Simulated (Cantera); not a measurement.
## Reactions in the system Cr-N-O

Standard-state values (1 bar) from the NASA 1993 polynomials, evaluated with Cantera. Values are per mole of reaction as written; species without (g) are pure solids or liquids, kept so even where they would boil at 1 bar.

2 O2(g) + CrN = NO(g) + CrO3(g)

```csv
T (K),ΔH° (kJ),ΔS° (J/K),ΔG° (kJ),log10 K
300,-84.4,29.3,-93.1,16.22
623,-89.0,18.2,-100.3,8.41
648,-89.3,17.8,-100.8,8.12
673,-89.5,17.4,-101.2,7.86
698,-89.8,17.0,-101.7,7.61
723,-90.0,16.7,-102.1,7.37
748,-90.3,16.3,-102.5,7.16
```
